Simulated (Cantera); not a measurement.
A Cantera script and its output.

```python
import numpy as np
import cantera as ct

gas = ct.Solution("gri30.yaml")
gas.TPX = 300, 101325, {'CH4': 1, 'O2': 1.54, 'N2': 5.78}
flame = ct.FreeFlame(gas, width=0.04)
flame.set_refine_criteria(ratio=3, slope=0.08, curve=0.16)
flame.transport_model = "mixture-averaged"
flame.solve(loglevel=0, auto=True)
z, T = flame.grid, flame.T
thick = (T[-1] - T[0]) / np.gradient(T, z).max()
show = ['CH4', 'O2', 'CO', 'CH2O', 'HCN', 'H2O2']
print(f"laminar burning velocity  {flame.velocity[0] * 100:.3f} cm/s")
print(f"burnt temperature         {T[-1]:.1f} K")
print(f"thermal thickness         {thick * 1e3:.4f} mm")
print(f"grid points               {len(z)}")
z0 = z[flame.heat_release_rate.argmax()]
print(f"{'z/mm':>9s}{'T/K':>9s}{'u/(m/s)':>9s}" + "".join(f"{s:>11s}" for s in show))
rows = []
for k in (-3, -2, -1.5, -1, -0.5, -0.25, 0, 0.25, 0.5, 1, 2, 4, 8):
    zz = z0 + k * thick
    rows.append([k * thick, np.interp(zz, z, T), np.interp(zz, z, flame.velocity),
                 *(np.interp(zz, z, flame.X[gas.species_index(s)]) for s in show)])
    print(f"{rows[-1][0] * 1e3:9.3f}{rows[-1][1]:9.1f}{rows[-1][2]:9.3f}" + "".join(f"{x:11.3e}" for x in rows[-1][3:]))
```

It prints:

```
laminar burning velocity  24.180 cm/s
burnt temperature         2057.0 K
thermal thickness         0.6145 mm
grid points               150
     z/mm      T/K  u/(m/s)        CH4         O2         CO       CH2O        HCN       H2O2
   -1.844    300.1    0.242  1.200e-01  1.848e-01  1.856e-06  1.408e-08  6.126e-11  6.370e-09
   -1.229    302.8    0.245  1.194e-01  1.840e-01  4.728e-05  6.474e-07  2.922e-09  1.623e-07
   -0.922    318.8    0.260  1.177e-01  1.823e-01  3.591e-04  7.266e-06  3.377e-08  1.201e-06
   -0.615    451.8    0.373  1.082e-01  1.724e-01  3.709e-03  1.248e-04  6.275e-07  9.101e-06
   -0.307   1004.8    0.847  6.979e-02  1.237e-01  2.406e-02  8.597e-04  6.075e-06  1.826e-05
   -0.154   1431.2    1.221  3.693e-02  7.760e-02  4.483e-02  9.178e-04  1.291e-05  6.262e-06
    0.000   1794.1    1.543  8.914e-03  3.084e-02  6.472e-02  4.029e-04  2.379e-05  9.303e-07
    0.154   1943.6    1.672  8.826e-04  8.032e-03  6.859e-02  8.252e-05  3.015e-05  1.650e-07
    0.307   1978.9    1.698  7.212e-05  2.068e-03  6.497e-02  9.729e-06  2.379e-05  6.783e-08
    0.615   1997.2    1.708  1.031e-06  4.380e-04  6.101e-02  1.796e-07  1.147e-05  4.413e-08
    1.229   2013.9    1.720  4.361e-09  2.253e-04  5.999e-02  1.861e-09  3.349e-06  3.048e-08
    2.458   2031.0    1.733  1.242e-11  1.134e-04  6.023e-02  1.066e-09  6.361e-07  1.766e-08
    4.916   2044.9    1.744  3.087e-13  4.446e-05  6.053e-02  1.084e-09  9.982e-08  8.048e-09
```

Cantera simulation using GRI-Mech 3.0 (53 species, 325 reactions); the numbers are that mechanism's predictions, not measurements. Burning velocities carry a grid error of a few per cent, more on coarse grids.
